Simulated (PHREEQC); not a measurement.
0.011 mol of Quartz (SiO2) reacts with 1 kg of water holding 0.0018 mol CO2 at 80 °C by the database's rate law, with 82 m² per mol, salt factor 1. Oxygen alone is held at its pressure in air (log pO2 = -0.68). CO2 from the air is kept out. Precipitation was switched off in this run.

Base run: PHREEQC, ion-association model, phreeqc.dat. Each further column changes one thing. The table gives dissolved Si (mol/kgw).

```tsv
time (s)	base	surface area ten times larger	temperature from 80 to 95 °C
800000	4.16e-6	4.01e-5	1.44e-5
1270000	6.60e-6	[?]	[?]
3180000	1.63e-5	0.000141	5.56e-5
5050000	2.57e-5	0.000205	[?]
8000000	4.01e-5	0.000283	[?]
2.01e7	9.46e-5	0.000440	0.000285
3.18e7	0.000141	0.000485	0.000394
8.00e7	0.000283	0.000505	0.000617
1.27e8	0.000367	0.000505	[?]
2.01e8	0.000440	0.000505	0.000710
5.05e8	0.000502	0.000505	0.000715
8.00e8	0.000505	0.000505	0.000715
```

Problem. What belongs in the gaps?

Solution. 
- 1270000, surface area ten times larger: 6.21e-5
- 1270000, temperature from 80 to 95 °C: 2.28e-5
- 5050000, temperature from 80 to 95 °C: 8.62e-5
- 8000000, temperature from 80 to 95 °C: 0.000131
- 1.27e8, temperature from 80 to 95 °C: 0.000684

Constants without temperature data keep their 25 °C values here.
